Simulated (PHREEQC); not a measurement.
PHREEQC input (ion-association model, wateq4f.dat):

```
SOLUTION 1
  temp 25
  units mg/kgw
  pH 3.04
  pe 12.1
  Na 84.2
  K 84.9
  Ca 662
  Mg 98
  Cl 164
  S(6) 3650 as SO4
  Cu(2) 1.87
  Fe(3) 724
  O(0) 8.32
  Li 3.58
  Mn(2) 8.79
  Zn 5.75
END
```

Output (species under 1e-10 mol/kgw left out):

```
Initial solution 1.

-----------------------------Solution composition------------------------------

	Elements           Molality       Moles

	Ca                1.652e-02   1.652e-02
	Cl                4.626e-03   4.626e-03
	Cu(2)             2.943e-05   2.943e-05
	Fe(3)             1.296e-02   1.296e-02
	K                 2.171e-03   2.171e-03
	Li                5.159e-04   5.159e-04
	Mg                4.031e-03   4.031e-03
	Mn(2)             1.600e-04   1.600e-04
	Na                3.662e-03   3.662e-03
	O(0)              5.200e-04   5.200e-04
	S(6)              3.800e-02   3.800e-02
	Zn                8.796e-05   8.796e-05

----------------------------Description of solution----------------------------

                                       pH  =   3.040
                                       pe  =  12.100
                        Activity of water  =   0.999
                 Ionic strength (mol/kgw)  =   8.363e-02
                       Mass of water (kg)  =   1.000e+00
                 Total alkalinity (eq/kg)  =  -2.456e-02
                       Temperature (°C)  =  25.00
                  Electrical balance (eq)  =   4.911e-03
 Percent error, 100*(Cat-|An|)/(Cat+|An|)  =   5.35
                               Iterations  =   9
                                  Total H  = 1.110178e+02
                                  Total O  = 5.566207e+01

---------------------------------Redox couples---------------------------------

	Redox couple             pe  Eh (volts)

	O(-2)/O(0)          17.5861      1.0403

----------------------------Distribution of species----------------------------

                                               Log       Log       Log    mole V
   Species          Molality    Activity  Molality  Activity     Gamma  cm³/mol

   H+              1.095e-03   9.120e-04    -2.960    -3.040    -0.080      0.00
   H2O             5.551e+01   9.989e-01     1.744    -0.000     0.000     18.07
Ca            1.652e-02
   Ca+2            1.044e-02   4.289e-03    -1.982    -2.368    -0.386     (0)
   CaSO4           6.040e-03   6.158e-03    -2.219    -2.211     0.008     (0)
   CaHSO4+         4.157e-05   3.290e-05    -4.381    -4.483    -0.102     (0)
Cl            4.626e-03
   Cl-             4.602e-03   3.577e-03    -2.337    -2.447    -0.109     (0)
   FeCl+2          2.247e-05   8.946e-06    -4.648    -5.048    -0.400     (0)
   MnCl+           8.043e-07   6.388e-07    -6.095    -6.195    -0.100     (0)
   ZnCl+           2.522e-07   1.972e-07    -6.598    -6.705    -0.107     (0)
   FeCl2+          1.806e-07   1.429e-07    -6.743    -6.845    -0.102     (0)
   CuCl+           9.463e-08   7.398e-08    -7.024    -7.131    -0.107     (0)
   MnCl2           9.784e-10   9.975e-10    -9.009    -9.001     0.008     (0)
   ZnCl2           7.245e-10   7.385e-10    -9.140    -9.132     0.008     (0)
   CuCl2           1.394e-10   1.421e-10    -9.856    -9.847     0.008     (0)
Cu(2)         2.943e-05
   Cu+2            1.826e-05   7.685e-06    -4.739    -5.114    -0.376     (0)
   CuSO4           1.108e-05   1.129e-05    -4.956    -4.947     0.008     (0)
   CuCl+           9.463e-08   7.398e-08    -7.024    -7.131    -0.107     (0)
   CuCl2           1.394e-10   1.421e-10    -9.856    -9.847     0.008     (0)
   CuOH+           1.077e-10   8.417e-11    -9.968   -10.075    -0.107     (0)
Fe(3)         1.296e-02
   FeSO4+          8.227e-03   6.535e-03    -2.085    -2.185    -0.100     (0)
   FeOH+2          1.471e-03   5.857e-04    -2.832    -3.232    -0.400     (0)
   Fe(SO4)2-       1.300e-03   1.029e-03    -2.886    -2.988    -0.102     (0)
   Fe+3            4.303e-04   8.282e-05    -3.366    -4.082    -0.716     (0)
   Fe2(OH)2+4      3.900e-04   9.232e-06    -3.409    -5.035    -1.626     (0)
   Fe(OH)2+        2.659e-04   2.124e-04    -3.575    -3.673    -0.097     (0)
   Fe3(OH)4+5      1.422e-04   4.097e-07    -3.847    -6.388    -2.540     (0)
   FeHSO4+2        4.069e-05   1.596e-05    -4.391    -4.797    -0.406     (0)
   FeCl+2          2.247e-05   8.946e-06    -4.648    -5.048    -0.400     (0)
   FeCl2+          1.806e-07   1.429e-07    -6.743    -6.845    -0.102     (0)
   Fe(OH)3         2.940e-08   2.997e-08    -7.532    -7.523     0.008     (0)
K             2.171e-03
   K+              2.069e-03   1.608e-03    -2.684    -2.794    -0.109     (0)
   KSO4-           1.018e-04   8.133e-05    -3.992    -4.090    -0.097     (0)
Li            5.159e-04
   Li+             5.000e-04   4.027e-04    -3.301    -3.395    -0.094     (0)
   LiSO4-          1.593e-05   1.265e-05    -4.798    -4.898    -0.100     (0)
Mg            4.031e-03
   Mg+2            2.365e-03   1.007e-03    -2.626    -2.997    -0.371     (0)
   MgSO4           1.666e-03   1.699e-03    -2.778    -2.770     0.008     (0)
Mn(2)         1.600e-04
   Mn+2            1.042e-04   4.384e-05    -3.982    -4.358    -0.376     (0)
   MnSO4           5.504e-05   5.611e-05    -4.259    -4.251     0.008     (0)
   MnCl+           8.043e-07   6.388e-07    -6.095    -6.195    -0.100     (0)
   MnCl2           9.784e-10   9.975e-10    -9.009    -9.001     0.008     (0)
Na            3.662e-03
   Na+             3.536e-03   2.805e-03    -2.452    -2.552    -0.101     (0)
   NaSO4-          1.266e-04   1.012e-04    -3.898    -3.995    -0.097     (0)
O(0)          5.200e-04
   O2              2.600e-04   2.651e-04    -3.585    -3.577     0.008     (0)
S(6)          3.800e-02
   SO4-2           1.822e-02   7.196e-03    -1.740    -2.143    -0.403     (0)
   FeSO4+          8.227e-03   6.535e-03    -2.085    -2.185    -0.100     (0)
   CaSO4           6.040e-03   6.158e-03    -2.219    -2.211     0.008     (0)
   MgSO4           1.666e-03   1.699e-03    -2.778    -2.770     0.008     (0)
   Fe(SO4)2-       1.300e-03   1.029e-03    -2.886    -2.988    -0.102     (0)
   HSO4-           8.095e-04   6.381e-04    -3.092    -3.195    -0.103     (0)
   NaSO4-          1.266e-04   1.012e-04    -3.898    -3.995    -0.097     (0)
   KSO4-           1.018e-04   8.133e-05    -3.992    -4.090    -0.097     (0)
   MnSO4           5.504e-05   5.611e-05    -4.259    -4.251     0.008     (0)
   CaHSO4+         4.157e-05   3.290e-05    -4.381    -4.483    -0.102     (0)
   FeHSO4+2        4.069e-05   1.596e-05    -4.391    -4.797    -0.406     (0)
   ZnSO4           3.389e-05   3.455e-05    -4.470    -4.462     0.008     (0)
   LiSO4-          1.593e-05   1.265e-05    -4.798    -4.898    -0.100     (0)
   CuSO4           1.108e-05   1.129e-05    -4.956    -4.947     0.008     (0)
   Zn(SO4)2-2      5.153e-06   2.021e-06    -5.288    -5.694    -0.406     (0)
Zn            8.796e-05
   Zn+2            4.866e-05   2.048e-05    -4.313    -4.689    -0.376     (0)
   ZnSO4           3.389e-05   3.455e-05    -4.470    -4.462     0.008     (0)
   Zn(SO4)2-2      5.153e-06   2.021e-06    -5.288    -5.694    -0.406     (0)
   ZnCl+           2.522e-07   1.972e-07    -6.598    -6.705    -0.107     (0)
   ZnCl2           7.245e-10   7.385e-10    -9.140    -9.132     0.008     (0)

------------------------------Saturation indices-------------------------------

  Phase               SI** log IAP   log K(298 K,   1 atm)

  Antlerite       -13.62     -5.33    8.29  Cu3(OH)4SO4
  Atacamite       -10.90     -3.56    7.34  Cu2(OH)3Cl
  Bianchite        -5.07     -6.83   -1.76  ZnSO4:6H2O
  Birnessite      -11.60     32.00   43.60  MnO2
  Brochantite     -19.70     -4.36   15.34  Cu4(OH)6SO4
  Brucite         -13.76      3.08   16.84  Mg(OH)2
  Chalcanthite     -4.62     -7.26   -2.64  CuSO4:5H2O
  Cu(OH)2          -7.68      0.96    8.64  Cu(OH)2
  CuOCuSO4        -17.82     -6.29   11.53  CuO:CuSO4
  CuSO4           -10.27     -7.26    3.01  CuSO4
  Epsomite         -3.00     -5.14   -2.14  MgSO4:7H2O
  Fe(OH)2.7Cl.3     6.43      3.39   -3.04  Fe(OH)2.7Cl0.3
  Fe(OH)3(a)        0.15      5.04    4.89  Fe(OH)3
  Goethite          6.04      5.04   -1.00  FeOOH
  Goslarite        -4.87     -6.83   -1.96  ZnSO4:7H2O
  Gypsum            0.07     -4.51   -4.58  CaSO4:2H2O
  H2(g)           -30.28    -33.43   -3.15  H2
  H2O(g)           -1.51     -0.00    1.51  H2O
  Halite           -6.58     -5.00    1.58  NaCl
  Hausmannite     -25.59     35.44   61.03  Mn3O4
  Hematite         14.08     10.07   -4.01  Fe2O3
  Jarosite(ss)      8.70     -1.13   -9.83  (K0.77Na0.03H0.2)Fe3(SO4)2(OH)6
  Jarosite-K        8.12     -1.09   -9.21  KFe3(SO4)2(OH)6
  Jarosite-Na       4.43     -0.85   -5.28  NaFe3(SO4)2(OH)6
  JarositeH         4.06     -1.33   -5.39  (H3O)Fe3(SO4)2(OH)6
  Langite         -21.15     -4.36   16.79  Cu4(OH)6SO4:H2O
  Maghemite         3.69     10.07    6.39  Fe2O3
  Manganite        -8.48     16.86   25.34  MnOOH
  Melanothallite  -13.74    -10.01    3.73  CuCl2
  Mirabilite       -6.14     -7.25   -1.11  Na2SO4:10H2O
  MnCl2:4H2O      -11.96     -9.25    2.71  MnCl2:4H2O
  MnSO4            -9.17     -6.50    2.67  MnSO4
  Nsutite         -10.56     32.00   42.56  MnO2
  O2(g)            -0.68     -3.58   -2.89  O2
  Portlandite     -19.09      3.71   22.80  Ca(OH)2
  Pyrochroite     -13.48      1.72   15.20  Mn(OH)2
  Pyrolusite       -9.38     32.00   41.38  MnO2
  Tenorite         -6.65      0.97    7.62  CuO
  Thenardite       -7.07     -7.25   -0.18  Na2SO4
  Zincite(c)       -9.75      1.39   11.14  ZnO
  Zincosite        -9.84     -6.83    3.01  ZnSO4
  Zn(OH)2-a       -11.06      1.39   12.45  Zn(OH)2
  Zn(OH)2-b       -10.36      1.39   11.75  Zn(OH)2
  Zn(OH)2-c       -10.81      1.39   12.20  Zn(OH)2
  Zn(OH)2-e       -10.11      1.39   11.50  Zn(OH)2
  Zn(OH)2-g       -10.32      1.39   11.71  Zn(OH)2
  Zn2(OH)2SO4     -12.94     -5.44    7.50  Zn2(OH)2SO4
  Zn2(OH)3Cl      -17.91     -2.71   15.20  Zn2(OH)3Cl
  Zn3O(SO4)2      -31.29    -12.27   19.02  ZnO:2ZnSO4
  Zn4(OH)6SO4     -31.06     -2.66   28.40  Zn4(OH)6SO4
  Zn5(OH)8Cl2     -42.52     -4.02   38.50  Zn5(OH)8Cl2
  ZnCl2           -16.61     -9.58    7.03  ZnCl2
  ZnMetal         -54.65    -28.89   25.76  Zn
  ZnO(a)           -9.92      1.39   11.31  ZnO
  ZnSO4:H2O        -6.26     -6.83   -0.57  ZnSO4:H2O

**For a gas, SI = log10(fugacity). Fugacity = pressure * phi / 1 atm.
  For ideal gases, phi = 1.
```

No solid was allowed to form. Examples of supersaturated solids here: Jarosite-K, Jarosite-Na. Others may be too. Species that the database lacks are ignored. Rows of some solids may be left out of the saturation table.
